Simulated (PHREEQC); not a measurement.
Predominance of Ca at 25 °C: total Ca 9e-06 mol/kgw, in an inert sodium salt; pH is set by adding NaOH or an inert acid, and the ionic strength runs from 0.0011 to 0.62 mol/kgw over the map. No CO2 enters from the air. The second axis is log10 of total P in mol/kgw; Ca is present as Ca, under 0.21 atm of O2. Solids allowed: Portlandite, Hydroxyapatite. Others were left out.  Each point names the form that holds most of the Ca.

Model: ion-association model, wateq4f.dat, run in PHREEQC.

```
log total P | pH from 4 to 13 in steps of 0.75
  -1.2 | a a a a d d c c c c c c c
  -1.7 | a a a a d d b b c c c c c
  -2.2 | a a a a a a b b b b c c b
  -2.7 | a a a a a a b b b b b b b
  -3.2 | a a a a a a a b b b b b b
  -3.7 | a a a a a a a b b b b b b
  -4.2 | a a a a a a a b b b b b b
  -4.7 | a a a a a a a a b b b b b
  -5.2 | a a a a a a a a a b b b b
  -5.7 | a a a a a a a a a a a a a
  -6.2 | a a a a a a a a a a a a a
  -6.7 | a a a a a a a a a a a a a
  -7.2 | a a a a a a a a a a a a a
```

Key: a = Ca+2, b = Hydroxyapatite (solid), c = CaPO4-, d = CaHPO4 (aq).

Phases and species missing from the database can't appear, and slow reactions may keep a real system off this map. H3PO4, which wateq4f.dat lacks, is added to it with the constant of phreeqc.dat.
